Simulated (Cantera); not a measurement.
An isothermal, constant-pressure homogeneous reactor starts with 1.51 % C2H6, 4.24 % O2, 94.3 % N2, at 1025 K and 2.37 atm.

Computed with Cantera and GRI-Mech 3.0 (53 species, 325 reactions). The temperature is held fixed by assumption; the heat of reaction is taken as removed at once.

Q: Predict: x(C2H6) at 40.0 s; x(O2) at 40.0 s; x(H2O) at 40.0 s.

A: x(C2H6) at 40.0 s: 1.44e-8 (gas-phase equilibrium <1e-12)
x(O2) at 40.0 s: 8.90e-7 (gas-phase equilibrium <1e-12)
x(H2O) at 40.0 s: 0.0404 (gas-phase equilibrium 0.0313)
